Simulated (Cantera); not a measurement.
An isothermal, constant-pressure homogeneous reactor starts with 0.742 % C₂H₆, 5.35 % O₂, 93.9 % N₂, at 1225 K and 9.87 atm.

Computed with Cantera and GRI-Mech 3.0 (53 species, 325 reactions). The temperature is held fixed by assumption; the heat of reaction is taken as removed at once.

x: mole fraction; the columns are a selection and need not sum to one.

| t (s) | x C₂H₆ | x O₂ | x CH₄ | x CH₂CO | x N₂O |
|---|---|---|---|---|---|
| 5.00e-6 | 0.00742 | 0.0535 | 8.51e-9 | <1e-12 | <1e-12 |
| 2.03e-5 | 0.00742 | 0.0535 | 1.28e-7 | <1e-12 | <1e-12 |
| 8.24e-5 | 0.00741 | 0.0535 | ___ | 1.57e-10 | 1.44e-11 |
| 0.000334 | 0.00735 | 0.0535 | 5.07e-6 | 3.55e-8 | 4.88e-10 |
| 0.00136 | 0.00167 | 0.0486 | 4.06e-5 | 0.000469 | 1.76e-8 |
| 0.00551 | 7.86e-11 | ___ | ___ | ___ | ___ |
| 0.0224 | <1e-12 | 0.0286 | 2.04e-11 | <1e-12 | 1.03e-6 |
| 0.0908 | <1e-12 | 0.0276 | <1e-12 | <1e-12 | 1.14e-6 |
| 0.368 | <1e-12 | 0.0275 | <1e-12 | <1e-12 | 5.03e-7 |
| 1.50 | <1e-12 | 0.0275 | <1e-12 | <1e-12 | 3.46e-8 |
| 6.07 | <1e-12 | 0.0275 | <1e-12 | <1e-12 | 2.22e-8 |
| 24.6 | <1e-12 | 0.0275 | <1e-12 | <1e-12 | 2.22e-8 |
| 100 | <1e-12 | 0.0275 | <1e-12 | <1e-12 | 2.22e-8 |

Fill in the missing entries.


- 8.24e-5, x CH₄: 1.39e-6
- 0.00551, x O₂: 0.0313
- 0.00551, x CH₄: 1.30e-6
- 0.00551, x CH₂CO: 7.84e-7
- 0.00551, x N₂O: 4.14e-7
